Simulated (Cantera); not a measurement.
SF₆ + SO₂ + O₂ (abatement and gas-phase synthesis)

Charge: 1 mol SF₆, 0.0066 mol SO₂, 2.7 mol O₂, held at 1523 K and 2.40e7 Pa.

Cantera equilibrium calculation (NASA polynomials, part measured and part estimated; ideal gas, pure solids and liquids). Candidate condensed phases: S; 25 gas species. The ideal-gas law is rough above about 30 bar. The tables' values for SF₅ are old estimates; treat these amounts as uncertain. Equilibrium is a limit: real reactors are often held back by kinetics, nucleation or transport.

- x(O₂) = 0.724
- x(SF₆) = 0.267
- x(F) = 0.00401
- x(SO₂F₂) = 0.00393
- x(F₂) = 0.000424
- x(FO₂) = 0.000317
- x(SF₄) = 5.38e-5
- x(SF₅) = 1.89e-5
- x(FO) = 1.61e-5
- gas amount = 3.715 mol
- log10 activity of S(l) (absent) = -18.32
